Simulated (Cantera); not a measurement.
Dilute partial oxidation

A perfectly stirred reactor is fed with 0.489 % C2H6, 0.429 % O2, 99.1 % N2, at 0.650 bar; it is held at 1550 K, and followed from long to short residence time.

Computed with Cantera and GRI-Mech 3.0 (53 species, 325 reactions).

```tsv
τ (s)	x C2H6	x O2	x HCN	x H2	x H	x CO
0.55	7.83e-6	0.000108	1.08e-5	0.00676	1.56e-5	0.00350
0.22	1.40e-5	0.000172	1.30e-5	0.00675	2.31e-5	0.00347
0.088	2.43e-5	0.000269	1.52e-5	0.00680	3.45e-5	0.00344
0.035	4.29e-5	0.000420	1.62e-5	0.00684	5.04e-5	0.00339
0.014	7.81e-5	0.000665	1.49e-5	0.00681	6.91e-5	0.00324
0.0057	0.000149	0.00106	1.10e-5	0.00661	8.65e-5	0.00294
0.0023	0.000309	0.00171	6.15e-6	0.00610	9.69e-5	0.00237
```
x: mole fraction; the columns are a selection and need not sum to one.
